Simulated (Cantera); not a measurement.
A freely propagating, adiabatic, planar premixed flame of C2H6 : O2 : N2 = 1 : 5.22 : 19.6 (molar parts), equivalence ratio 0.67, unburnt at 398 K and 0.819 atm; mixture-averaged transport, grid criteria slope 0.08 and curve 0.16, no radiation.

Computed with Cantera and GRI-Mech 3.0 (53 species, 325 reactions). Burning velocities carry a grid error of a few per cent, more on coarse grids.

Q: Predict: laminar burning velocity; thermal thickness; peak x(O); peak x(HCN); peak x(HCO).

A: 
```json
{
  "laminar_burning_velocity": "39.5 cm/s",
  "thermal_thickness": "0.566 mm",
  "peak x(O)": "0.00367",
  "peak x(HCN)": "1.74e-7",
  "peak x(HCO)": "2.42e-5"
}
```
